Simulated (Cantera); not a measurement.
What does this Cantera script print?

```python
import numpy as np
import cantera as ct

gas = ct.Solution("gri30.yaml")
gas.TPX = 575, 990000, {'C2H6': 1, 'O2': 4.93, 'N2': 18.5}
flame = ct.FreeFlame(gas, width=0.008)
flame.set_refine_criteria(ratio=3, slope=0.08, curve=0.16)
flame.transport_model = "mixture-averaged"
flame.solve(loglevel=0, auto=True)
z, T = flame.grid, flame.T
thick = (T[-1] - T[0]) / np.gradient(T, z).max()
show = ['C2H6', 'O2', 'CH2CO', 'NO2', 'CH3', 'CH2O']
print(f"laminar burning velocity  {flame.velocity[0] * 100:.3f} cm/s")
print(f"burnt temperature         {T[-1]:.1f} K")
print(f"thermal thickness         {thick * 1e3:.4f} mm")
print(f"grid points               {len(z)}")
z0 = z[flame.heat_release_rate.argmax()]
print(f"{'z/mm':>9s}{'T/K':>9s}{'u/(m/s)':>9s}" + "".join(f"{s:>11s}" for s in show))
rows = []
for k in (-3, -2, -1.5, -1, -0.5, -0.25, 0, 0.25, 0.5, 1, 2, 4, 8):
    zz = z0 + k * thick
    rows.append([k * thick, np.interp(zz, z, T), np.interp(zz, z, flame.velocity),
                 *(np.interp(zz, z, flame.X[gas.species_index(s)]) for s in show)])
    print(f"{rows[-1][0] * 1e3:9.3f}{rows[-1][1]:9.1f}{rows[-1][2]:9.3f}" + "".join(f"{x:11.3e}" for x in rows[-1][3:]))
```

Result:

```
laminar burning velocity  42.943 cm/s
burnt temperature         2111.1 K
thermal thickness         0.0646 mm
grid points               145
     z/mm      T/K  u/(m/s)       C2H6         O2      CH2CO        NO2        CH3       CH2O
   -0.194    575.8    0.430  4.091e-02  2.016e-01  7.274e-08  8.520e-10  5.660e-13  3.300e-07
   -0.129    581.8    0.435  4.082e-02  2.010e-01  1.142e-06  9.345e-09  7.283e-12  3.964e-06
   -0.097    601.9    0.451  4.049e-02  1.990e-01  7.420e-06  4.535e-08  7.116e-11  2.085e-05
   -0.065    689.5    0.519  3.858e-02  1.907e-01  5.484e-05  2.318e-07  3.546e-09  1.214e-04
   -0.032   1026.6    0.784  2.712e-02  1.581e-01  4.015e-04  8.300e-07  3.383e-06  6.709e-04
   -0.016   1360.2    1.050  1.193e-02  1.242e-01  9.234e-04  6.119e-07  1.734e-04  1.166e-03
    0.000   1712.5    1.331  6.530e-04  8.769e-02  1.012e-03  8.657e-08  3.896e-04  4.744e-04
    0.016   1886.1    1.461  9.795e-07  6.976e-02  1.552e-04  3.712e-08  2.674e-05  3.033e-05
    0.032   1964.5    1.514  5.639e-10  6.354e-02  9.603e-06  4.584e-08  1.096e-06  1.159e-06
    0.065   2040.3    1.564  5.030e-15  5.915e-02  4.614e-08  5.906e-08  3.798e-09  3.729e-09
    0.129   2088.7    1.596  2.859e-20  5.707e-02  1.131e-11  6.087e-08  2.210e-12  5.887e-12
    0.258   2107.4    1.609  1.779e-24  5.647e-02  1.010e-14  4.798e-08  3.375e-13  8.566e-13
    0.516   2111.1    1.611  2.901e-25  5.637e-02  2.680e-15  4.901e-08  1.321e-13  3.393e-13
```

Cantera simulation using GRI-Mech 3.0 (53 species, 325 reactions); the numbers are that mechanism's predictions, not measurements. Burning velocities carry a grid error of a few per cent, more on coarse grids.
